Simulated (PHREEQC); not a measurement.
## Brine

A solution holds 5.7 mol/kgw NaBr and 4.7e-05 mol/kgw H4SiO4, at 25 °C. It is in equilibrium with CO2 at log p = -3.4 (atm). Otherwise closed; pH follows from the charge balance.

Model: Pitzer model, pitzer.dat, run in PHREEQC.

**Question.** Give the saturation index SI = log(IAP/K) of SiO2(a) (SiO2), Nahcolite (NaHCO3), before anything precipitates. Which could form?

**Answer.** SiO2(a) -1.14; Nahcolite -5.04. All of them are undersaturated. (pH 4.85.)

In brines, pH and single-ion activities rest on the MacInnes convention.
